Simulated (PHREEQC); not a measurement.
PHREEQC input (ion-association model, wateq4f.dat):

```
SOLUTION_SPECIES
  PO4-3 + 3H+ = H3PO4  # constants of phreeqc.dat
    -log_k 21.721
    -delta_h -10.1 kJ
SOLUTION 1
  temp 25
  units mol/kgw
  pH 7 charge
  F 0.0079
  Cs 0.0079
  N(5) 0.16
  P 0.0021
END
```

Output:

```
Initial solution 1.

-----------------------------Solution composition------------------------------

	Elements           Molality       Moles

	Cs                7.900e-03   7.900e-03
	F                 7.900e-03   7.900e-03
	N(5)              1.600e-01   1.600e-01
	P                 2.100e-03   2.100e-03

----------------------------Description of solution----------------------------

                                       pH  =   0.911      Charge balance
                                       pe  =   4.000
                        Activity of water  =   0.994
                 Ionic strength (mol/kgw)  =   1.602e-01
                       Mass of water (kg)  =   1.000e+00
                 Total alkalinity (eq/kg)  =  -1.621e-01
                       Temperature (°C)  =  25.00
                  Electrical balance (eq)  =  -1.209e-15
 Percent error, 100*(Cat-|An|)/(Cat+|An|)  =  -0.00
                               Iterations  =  11
                                  Total H  = 1.111787e+02
                                  Total O  = 5.599462e+01

----------------------------Distribution of species----------------------------

                                               Log       Log       Log    mole V
   Species          Molality    Activity  Molality  Activity     Gamma  cm³/mol

   H+              1.523e-01   1.228e-01    -0.817    -0.911    -0.094      0.00
   OH-             1.118e-13   8.106e-14   -12.951   -13.091    -0.140     (0)
   H2O             5.551e+01   9.944e-01     1.744    -0.002     0.000     18.07
Cs            7.900e-03
   Cs+             7.900e-03   5.975e-03    -2.102    -2.224    -0.121     (0)
F             7.900e-03
   HF              7.531e-03   7.814e-03    -2.123    -2.107     0.016     (0)
   H2F2            1.534e-04   1.591e-04    -3.814    -3.798     0.016     (0)
   F-              5.854e-05   4.243e-05    -4.233    -4.372    -0.140     (0)
   HF2-            1.755e-06   1.272e-06    -5.756    -5.895    -0.140     (0)
H(0)          2.058e-13
   H2              1.029e-13   1.068e-13   -12.988   -12.972     0.016     (0)
N(5)          1.600e-01
   NO3-            1.600e-01   1.142e-01    -0.796    -0.942    -0.146     (0)
O(0)          0.000e+00
   O2              0.000e+00   0.000e+00   -66.458   -66.442     0.016     (0)
P             2.100e-03
   H3PO4           1.953e-03   2.026e-03    -2.709    -2.693     0.016     (0)
   H2PO4-          1.475e-04   1.120e-04    -3.831    -3.951    -0.119     (0)
   HPO4-2          1.761e-10   5.665e-11    -9.754   -10.247    -0.493     (0)
   PO4-3           2.670e-21   2.079e-22   -20.574   -21.682    -1.109     (0)

------------------------------Saturation indices-------------------------------

  Phase               SI** log IAP   log K(298 K,   1 atm)

  H2(g)            -9.82    -12.97   -3.15  H2
  H2O(g)           -1.51     -0.00    1.51  H2O
  O2(g)           -63.55    -66.44   -2.89  O2

**For a gas, SI = log10(fugacity). Fugacity = pressure * phi / 1 atm.
  For ideal gases, phi = 1.
```

This is a speciation only: nothing precipitates in the calculation. Species that the database lacks are ignored. H3PO4, which wateq4f.dat lacks, is added to it with the constant of phreeqc.dat. Rows of some solids may be left out of the saturation table. The pe isn't typed and stays at its default of 4, so the indices of metals, sulfur and redox gases mean little.
